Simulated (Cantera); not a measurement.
An isothermal, constant-pressure homogeneous reactor starts with 0.494 % CH2O, 0.659 % O2, 98.8 % N2, at 1175 K and 5.13 atm.

Model: GRI-Mech 3.0 (53 species, 325 reactions), integrated in Cantera.

x: mole fraction; the columns are a selection and need not sum to one.

```csv
t (s),x CH2O,x O2,x C2H4,x C2H6,x H2O2
0.000200,___,0.00658,<1e-12,<1e-12,3.55e-6
0.000535,___,0.00622,<1e-12,<1e-12,8.96e-5
0.00143,___,0.00460,<1e-12,<1e-12,5.55e-7
0.00382,2.63e-11,0.00330,<1e-12,<1e-12,1.80e-7
0.0102,8.23e-12,0.00291,<1e-12,<1e-12,1.07e-7
0.0273,3.04e-12,0.00242,<1e-12,<1e-12,6.29e-8
0.0731,<1e-12,0.00194,<1e-12,<1e-12,2.34e-8
0.196,<1e-12,0.00171,<1e-12,<1e-12,3.67e-9
0.523,<1e-12,0.00165,<1e-12,<1e-12,2.57e-10
1.40,<1e-12,0.00165,<1e-12,<1e-12,8.67e-11
3.74,<1e-12,0.00165,<1e-12,<1e-12,3.18e-11
10.0,<1e-12,0.00165,<1e-12,<1e-12,9.79e-12
```

Q: Complete the blanks.

A: 
- 0.000200, x CH2O: 0.00491
- 0.000535, x CH2O: 0.00380
- 0.00143, x CH2O: 2.80e-9
